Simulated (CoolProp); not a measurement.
The fluid at 372.44 K and 5.83 MPa flows at 0.16 m/s in a round tube of 20 mm bore and 1.5 µm roughness, fully developed (64/Re and Nu = 3.66 if laminar; Colebrook and Gnielinski if turbulent). The same conditions are run with several fluids, on thermodynamics alone (safety and materials aside).

Values from CoolProp's reference Helmholtz-energy equation of state of each fluid (C2F6 (R116): Lemmon 2006; CHF3 (R23): Penoncello 2003; R143a: Lemmon and Jacobsen 2000; R22: Kamei 1995; ethane: Bücker 2006).

Task: Rank C2F6 (R116), CHF3 (R23), R143a, R22, ethane by Reynolds number, highest first.

Result: R22 (47800), C2F6 (R116) (42300), R143a (39600), CHF3 (R23) (25900), ethane (16800)

```
fluid        Darcy friction factor  pressure drop (Pa/m)  heat-transfer coefficient (W/(m² K))  mass flow (kg/h)
-----------  ---------------------  --------------------  ------------------------------------  ----------------
C2F6 (R116)                 0.0219                  4.98                                   161              64.1
CHF3 (R23)                  0.0245                  2.62                                  93.3              30.2
R143a                       0.0223                  5.84                                   389              74.2
R22                         0.0214                  10.2                                   584               135
ethane                      0.0272                  1.28                                   103              13.4
```

Transport values come from each fluid's own correlations; those of C2F6 (R116), R143a, R22 are estimates that may be off by 10 % or more.
